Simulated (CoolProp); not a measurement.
A single-stage vapour-compression cycle with 1-butene: evaporating at 309.15 K (dew point), condensing at 354.15 K (bubble point), superheat 0 K, subcooling 5 K, compressor efficiency 0.65, no pressure losses. Each further row changes one setting.

Computed with CoolProp (reference Helmholtz-energy equation of state, Lemmon 2005). It is a short technical equation, of lower accuracy than the large ones.

```csv
case,cooling COP,pressure ratio,discharge temperature (K),refrigerating effect (kJ/kg),volumetric capacity (kJ/m³)
as stated,3.62,2.98,362.3,248,2480
evaporating temperature 314.15 K,4.24,2.60,361.0,254,2900
condensing temperature 349.15 K,4.21,2.68,356.8,261,2610
subcooling 10 K,(withheld),2.98,362.3,261,2610
superheat 10 K,(withheld),2.98,372.2,265,(withheld)
compressor efficiency 0.55,3.06,2.98,368.1,248,2480
```

**Question.** What belongs in the gaps?

**Answer.** 
- subcooling 10 K, cooling COP: 3.81
- superheat 10 K, cooling COP: 3.68
- superheat 10 K, volumetric capacity (kJ/m³): 2540
